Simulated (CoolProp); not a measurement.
Saturated liquid density (kg/m³) of CF3OCH3 (HFE-143m): the reference equation beside estimates from Tc = 377.9 K, pc = 3.645 MPa, ω = 0.289. Rackett uses Z = 0.29056 − 0.08775 ω.

Values from CoolProp's reference Helmholtz-energy equation of state, Akasaka 2012.

| T (K) | reference | Rackett | van der Waals | Redlich-Kwong | Soave-Redlich-Kwong | Peng-Robinson |
|---|---|---|---|---|---|---|
| 249.7 | 1236 | 1160 | 684.3 | 998.9 | 1041 | 1177 |
| 257.9 | 1214 | 1139 | 672.4 | 978.0 | 1022 | 1156 |
| 266 | 1191 | 1117 | 660.1 | 956.3 | 1001 | 1134 |
| 274.2 | 1167 | 1095 | 647.3 | 933.4 | 979.5 | 1110 |
| 282.4 | 1142 | 1072 | 633.8 | 909.3 | 956.2 | 1084 |
| 290.6 | 1117 | 1048 | 619.6 | 883.9 | 931.3 | 1056 |
| 298.8 | 1090 | 1023 | 604.8 | 857.2 | 904.7 | 1027 |
| 307 | 1061 | 996.3 | 589.0 | 828.8 | 876.2 | 994.5 |
| 315.2 | 1032 | 968.5 | 572.3 | 798.6 | 845.4 | 959.6 |

Absolute difference from the reference over all 9 rows, mean and median: Rackett 6.2 and 6.2 %, van der Waals 44.5 and 44.5 %, Redlich-Kwong 20.6 and 20.4 %, Soave-Redlich-Kwong 16.6 and 16.3 %, Peng-Robinson 5.4 and 5.1 %.
